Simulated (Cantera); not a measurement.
An adiabatic, constant-volume homogeneous reactor starts with CH4 : H2 : O2 : N2 : CO2 = 1 : 0.18 : 0.909 : 3.42 : 0.13 (molar parts), equivalence ratio 2.3, at 1523 K and 4.64 atm. Integrator tolerance rtol = 1e-08.

Cantera simulation using GRI-Mech 3.0 (53 species, 325 reactions); the numbers are that mechanism's predictions, not measurements.

### Question
What does this change do: initial temperature 1523 to 1673 K?

### Answer
```json
[
 {"quantity": "time of steepest temperature rise", "before": "0.200 ms", "after": "61.6 µs"},
 {"quantity": "temperature at 4.00 s", "before": "2667 K", "after": "2781 K"},
 {"quantity": "equilibrium temperature", "before": "2667 K", "after": "2781 K"},
 {"quantity": "x(CH4) at 4.00 s", "before": "1.48e-9 (gas-phase equilibrium 1.66e-9)", "after": "8.87e-10 (gas-phase equilibrium 9.95e-10)"},
 {"quantity": "x(H2) at 4.00 s", "before": "0.194 (gas-phase equilibrium 0.194)", "after": "0.192 (gas-phase equilibrium 0.192)"},
 {"quantity": "x(O2) at 4.00 s", "before": "6.76e-6 (gas-phase equilibrium 6.76e-6)", "after": "1.82e-5 (gas-phase equilibrium 1.82e-5)"},
 {"quantity": "x(CH2CO) at 4.00 s", "before": "4.13e-12 (gas-phase equilibrium 4.59e-12)", "after": "3.30e-12 (gas-phase equilibrium 3.64e-12)"},
 {"quantity": "x(H2O2) at 4.00 s", "before": "1.00e-8 (gas-phase equilibrium 1.00e-8)", "after": "1.96e-8 (gas-phase equilibrium 1.96e-8)"}
]
```

### Question
What does this change do: pressure from 4.64 atm to 0.987 atm?

### Answer
```json
[
 {"quantity": "time of steepest temperature rise", "before": "0.200 ms", "after": "0.642 ms"},
 {"quantity": "temperature at 4.00 s", "before": "2667 K", "after": "2618 K"},
 {"quantity": "equilibrium temperature", "before": "2667 K", "after": "2618 K"},
 {"quantity": "x(CH4) at 4.00 s", "before": "1.48e-9 (gas-phase equilibrium 1.66e-9)", "after": "7.51e-11 (gas-phase equilibrium 8.44e-11)"},
 {"quantity": "x(H2) at 4.00 s", "before": "0.194 (gas-phase equilibrium 0.194)", "after": "0.192 (gas-phase equilibrium 0.192)"},
 {"quantity": "x(O2) at 4.00 s", "before": "6.76e-6 (gas-phase equilibrium 6.76e-6)", "after": "2.12e-5 (gas-phase equilibrium 2.12e-5)"},
 {"quantity": "x(CH2CO) at 4.00 s", "before": "4.13e-12 (gas-phase equilibrium 4.59e-12)", "after": "<1e-12 (gas-phase equilibrium <1e-12)"},
 {"quantity": "x(H2O2) at 4.00 s", "before": "1.00e-8 (gas-phase equilibrium 1.00e-8)", "after": "7.28e-9 (gas-phase equilibrium 7.28e-9)"}
]
```

### Question
What does this change do: N2 3.42 to 4.6 parts?

### Answer
```tsv
quantity	before	after
time of steepest temperature rise	0.200 ms	0.258 ms
temperature at 4.00 s	2667 K	2532 K
equilibrium temperature	2667 K	2532 K
x(CH4) at 4.00 s	1.48e-9 (gas-phase equilibrium 1.66e-9)	1.32e-9 (gas-phase equilibrium 1.48e-9)
x(H2) at 4.00 s	0.194 (gas-phase equilibrium 0.194)	0.167 (gas-phase equilibrium 0.167)
x(O2) at 4.00 s	6.76e-6 (gas-phase equilibrium 6.76e-6)	2.16e-6 (gas-phase equilibrium 2.16e-6)
x(CH2CO) at 4.00 s	4.13e-12 (gas-phase equilibrium 4.59e-12)	2.54e-12 (gas-phase equilibrium 2.84e-12)
x(H2O2) at 4.00 s	1.00e-8 (gas-phase equilibrium 1.00e-8)	3.54e-9 (gas-phase equilibrium 3.54e-9)
```
